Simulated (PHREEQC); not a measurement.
Part of a PHREEQC output (ion-association model, phreeqc.dat) (species under 1e-09 mol/kgw left out):

```
Initial solution 1.

-----------------------------Solution composition------------------------------

	Elements           Molality       Moles

	Al                9.600e-02   9.600e-02
	Cl                2.891e-01   2.891e-01
	K                 1.100e-03   1.100e-03
	S(6)              1.600e-03   1.600e-03

----------------------------Description of solution----------------------------

                                       pH  =   2.597      Charge balance
                                       pe  =   4.000
    Specific Conductance (µS/cm,  25°C)  = 22272
                        Density (g/cm³)  =   1.00842
                               Volume (L)  =   1.00458
                        Activity of water  =   0.993
                 Ionic strength (mol/kgw)  =   5.732e-01
                       Mass of water (kg)  =   1.000e+00
                 Total alkalinity (eq/kg)  =  -3.200e-03
                       Temperature (°C)  =  25.00
                  Electrical balance (eq)  =   3.306e-12
 Percent error, 100*(Cat-|An|)/(Cat+|An|)  =   0.00
                               Iterations  =  13
                                  Total H  = 1.110159e+02
                                  Total O  = 5.551276e+01

----------------------------Distribution of species----------------------------

                                               Log       Log       Log    mole V
   Species          Molality    Activity  Molality  Activity     Gamma  cm³/mol

   H+              3.329e-03   2.530e-03    -2.478    -2.597    -0.119      0.00
   H2O             5.551e+01   9.934e-01     1.744    -0.003     0.000     18.07
Al            9.600e-02
   Al+3            9.446e-02   7.981e-03    -1.025    -2.098    -1.073    -40.33
   AlSO4+          1.397e-03   9.180e-04    -2.855    -3.037    -0.182     (0)
   AlOH+2          1.420e-04   3.113e-05    -3.848    -4.507    -0.659    -26.65
   Al(SO4)2-       1.606e-06   1.056e-06    -5.794    -5.976    -0.182     (0)
   AlHSO4+2        6.950e-07   2.059e-07    -6.158    -6.686    -0.528     (0)
   Al(OH)2+        1.400e-07   9.579e-08    -6.854    -7.019    -0.165     (0)
Cl            2.891e-01
   Cl-             2.891e-01   1.853e-01    -0.539    -0.732    -0.193     18.73
K             1.100e-03
   K+              1.100e-03   6.973e-04    -2.959    -3.157    -0.198      9.60
   KSO4-           2.605e-07   1.782e-07    -6.584    -6.749    -0.165     34.79
S(6)          1.600e-03
   AlSO4+          1.397e-03   9.180e-04    -2.855    -3.037    -0.182     (0)
   SO4-2           1.871e-04   3.637e-05    -3.728    -4.439    -0.711     17.25
   HSO4-           1.213e-05   8.947e-06    -4.916    -5.048    -0.132     40.91
   Al(SO4)2-       1.606e-06   1.056e-06    -5.794    -5.976    -0.182     (0)
   AlHSO4+2        6.950e-07   2.059e-07    -6.158    -6.686    -0.528     (0)
   KSO4-           2.605e-07   1.782e-07    -6.584    -6.749    -0.165     34.79

------------------------------Saturation indices-------------------------------

  Phase               SI** log IAP   log K(298 K,   1 atm)

  Al(OH)3(a)       -5.12      5.68   10.80  Al(OH)3
  Alunite          -1.36     -2.76   -1.40  KAl3(SO4)2(OH)6
  Gibbsite         -2.43      5.68    8.11  Al(OH)3
  H2(g)           -13.24    -16.34   -3.10  H2
  H2O(g)           -1.51     -0.00    1.50  H2O
  O2(g)           -56.81    -59.70   -2.89  O2
  Sylvite          -4.79     -3.89    0.90  KCl

**For a gas, SI = log10(fugacity). Fugacity = pressure * phi / 1 atm.
  For ideal gases, phi = 1.
```

Question: What share of the S does its main species hold, and what mean charge does dissolved S carry?

Answer: AlSO4+ holds 87 % of the S; over all its species the charge per S is 0.63.

No solid was allowed to form. Rows of some solids may be left out of the saturation table. The pe isn't typed and stays at its default of 4, so the indices of metals, sulfur and redox gases mean little.
